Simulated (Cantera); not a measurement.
Cantera with NASA thermochemical tables; ideal gases at 1 bar, condensed phases pure. Values are per mole of reaction as written; species without (g) are pure solids or liquids, kept so even where they would boil at 1 bar.

3 CH₃(g) + 3 FeCl₃ ⇌ CHCl₃(g) + 2 CH₄(g) + 3 FeCl₂, with ΔH° = -520.2 kJ and ΔS° = 13.0 J/K at 300 K.

Q: How far is the shortcut ΔG° ≈ ΔH°(300 K) − T·ΔS°(300 K) from the full temperature-dependent value at 400, 500, 600, 700, 800, 900, 1000, 1100 K?

A: 
| T (K) | shortcut (kJ) | full (kJ) | difference (kJ) | difference in log10 K | condensed phases |
|---|---|---|---|---|---|
| 400 | -525.4 | -524.8 | -0.6 | 0.08 | FeCl₃(s), FeCl₂(s) |
| 500 | -526.7 | -524.1 | -2.5 | 0.27 | FeCl₃(s), FeCl₂(s) |
| 600 | -528.0 | -516.9 | -11.1 | 0.97 | FeCl₃(l), FeCl₂(s) |
| 700 | -529.3 | -490.8 | -38.5 | 2.87 | FeCl₃(l), FeCl₂(s) |
| 800 | -530.6 | -463.3 | -67.2 | 4.39 | FeCl₃(l), FeCl₂(s) |
| 900 | -531.9 | -434.8 | -97.1 | 5.64 | FeCl₃(l), FeCl₂(s) |
| 1000 | -533.2 | -412.2 | -121.0 | 6.32 | FeCl₃(l), FeCl₂(l) |
| 1100 | -534.5 | -396.0 | -138.5 | 6.58 | FeCl₃(l), FeCl₂(l) |
The shortcut ignores heat capacities and the phase changes listed.
